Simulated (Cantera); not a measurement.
A perfectly stirred reactor is fed with CH4 : O2 : N2 = 0.0057 : 0.0025 : 1 (molar parts), equivalence ratio 4.6, at 6.32 atm; it is held at 1300 K, and followed from long to short residence time.

Detailed kinetics in Cantera: GRI-Mech 3.0 (53 species, 325 reactions).

Task: What does this change do: 0.0036 parts H2 added?

Result: 
```csv
quantity,before,after
x(CH4) at τ = 8.50 s,0.00316,0.00348
x(O2) at τ = 8.50 s,0.000208,0.000144
x(NO) at τ = 8.50 s,1.69e-10,1.19e-10
x(CH2O) at τ = 8.50 s,1.54e-6,9.42e-7
x(H2O2) at τ = 8.50 s,9.44e-11,1.65e-10
x(CH4) at τ = 0.240 s,0.00531,0.00417
x(O2) at τ = 0.240 s,0.00229,0.00105
x(NO) at τ = 0.240 s,3.26e-12,2.68e-10
x(CH2O) at τ = 0.240 s,1.38e-5,9.63e-6
x(H2O2) at τ = 0.240 s,3.12e-10,2.17e-9
```

Task: What does this change do: pressure from 6.32 atm to 9.87 atm?

Result: 
| quantity | before | after |
|---|---|---|
| x(CH4) at τ = 8.50 s | 0.00316 | 0.00319 |
| x(O2) at τ = 8.50 s | 0.000208 | 0.000161 |
| x(NO) at τ = 8.50 s | 1.69e-10 | 1.26e-10 |
| x(CH2O) at τ = 8.50 s | 1.54e-6 | 1.47e-6 |
| x(H2O2) at τ = 8.50 s | 9.44e-11 | 1.03e-10 |
| x(CH4) at τ = 0.240 s | 0.00531 | 0.00488 |
| x(O2) at τ = 0.240 s | 0.00229 | 0.00196 |
| x(NO) at τ = 0.240 s | 3.26e-12 | 2.68e-11 |
| x(CH2O) at τ = 0.240 s | 1.38e-5 | 1.69e-5 |
| x(H2O2) at τ = 0.240 s | 3.12e-10 | 7.58e-10 |
